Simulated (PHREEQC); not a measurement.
**Brine: an equilibrium model**

Solution (39 °C): 0.025 mol Na2SO4, 0.044 mol NaHCO3 and 0.27 mol MgCl2 per kg of water. Closed to the air; pH follows from the charge balance.

Model: Pitzer model, pitzer.dat, run in PHREEQC.

### Question
Give the saturation index SI = log(IAP/K) of Hexahydrite (MgSO4:6H2O), Thenardite (Na2SO4), Kieserite (MgSO4:H2O), Magnesite (MgCO3), Halite (NaCl), Epsomite (MgSO4:7H2O), before anything precipitates. Which could form?

### Answer
Hexahydrite -2.48; Thenardite -4.82; Kieserite -3.53; Magnesite +2.00; Halite -3.25; Epsomite -2.34. Supersaturated: Magnesite. (pH 7.24.)

At this temperature some constants are extrapolated from 25 °C, and those without enthalpy data are left unchanged.
